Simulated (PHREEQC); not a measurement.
Part of a PHREEQC output (ion-association model, phreeqc.dat) (species under 1e-09 mol/kgw left out):

```
Initial solution 1.

-----------------------------Solution composition------------------------------

	Elements           Molality       Moles

	Fe(3)             3.000e-04   3.000e-04
	Li                7.000e-05   7.000e-05
	S(6)              5.349e-02   5.349e-02

----------------------------Description of solution----------------------------

                                       pH  =   1.253      Charge balance
                                       pe  =   4.000
    Specific Conductance (µS/cm,  25°C)  = 23087
                        Density (g/cm³)  =   1.00050
                               Volume (L)  =   1.00476
                        Activity of water  =   0.998
                 Ionic strength (mol/kgw)  =   8.184e-02
                       Mass of water (kg)  =   1.000e+00
                 Total alkalinity (eq/kg)  =  -1.066e-01
                       Temperature (°C)  =  25.00
                  Electrical balance (eq)  =   3.317e-13
 Percent error, 100*(Cat-|An|)/(Cat+|An|)  =   0.00
                               Iterations  =  13
                                  Total H  = 1.111184e+02
                                  Total O  = 5.572016e+01

----------------------------Distribution of species----------------------------

                                               Log       Log       Log    mole V
   Species          Molality    Activity  Molality  Activity     Gamma  cm³/mol

   H+              6.704e-02   5.588e-02    -1.174    -1.253    -0.079      0.00
   H2O             5.551e+01   9.980e-01     1.744    -0.001     0.000     18.07
Fe(3)         3.000e-04
   FeSO4+          2.006e-04   1.596e-04    -3.698    -3.797    -0.099     (0)
   FeHSO4+2        6.050e-05   2.388e-05    -4.218    -4.622    -0.404     (0)
   Fe(SO4)2-       2.500e-05   1.982e-05    -4.602    -4.703    -0.101     (0)
   Fe+3            1.319e-05   2.564e-06    -4.880    -5.591    -0.711     (0)
   FeOH+2          7.377e-07   2.957e-07    -6.132    -6.529    -0.397     (0)
   Fe(OH)2+        2.185e-09   1.748e-09    -8.661    -8.757    -0.097     (0)
Li            7.000e-05
   Li+             6.828e-05   5.508e-05    -4.166    -4.259    -0.093     -1.17
   LiSO4-          1.715e-06   1.365e-06    -5.766    -5.865    -0.099     (0)
S(6)          5.349e-02
   HSO4-           3.890e-02   3.084e-02    -1.410    -1.511    -0.101     40.51
   SO4-2           1.427e-02   5.676e-03    -1.846    -2.246    -0.400     15.47
   FeSO4+          2.006e-04   1.596e-04    -3.698    -3.797    -0.099     (0)
   FeHSO4+2        6.050e-05   2.388e-05    -4.218    -4.622    -0.404     (0)
   Fe(SO4)2-       2.500e-05   1.982e-05    -4.602    -4.703    -0.101     (0)
   LiSO4-          1.715e-06   1.365e-06    -5.766    -5.865    -0.099     (0)

------------------------------Saturation indices-------------------------------

  Phase               SI** log IAP   log K(298 K,   1 atm)

  Fe(OH)3(a)       -6.73     -1.84    4.89  Fe(OH)3
  Goethite         -0.83     -1.83   -1.00  FeOOH
  H2(g)           -10.55    -13.66   -3.10  H2
  H2O(g)           -1.50     -0.00    1.50  H2O
  Hematite          0.34     -3.67   -4.01  Fe2O3
  O2(g)           -62.18    -65.07   -2.89  O2

**For a gas, SI = log10(fugacity). Fugacity = pressure * phi / 1 atm.
  For ideal gases, phi = 1.
```

Question: What share of the Fe does its main species hold, and what mean charge does dissolved Fe carry?

Answer: FeSO4+ holds 67 % of the Fe; over all its species the charge per Fe is 1.13.

Precipitation was switched off in this run. The solution is supersaturated, for example in Hematite (slow to form), so a real one may precipitate; this is no full list. Rows of some solids may be left out of the saturation table. The pe isn't typed and stays at its default of 4, so the indices of metals, sulfur and redox gases mean little.
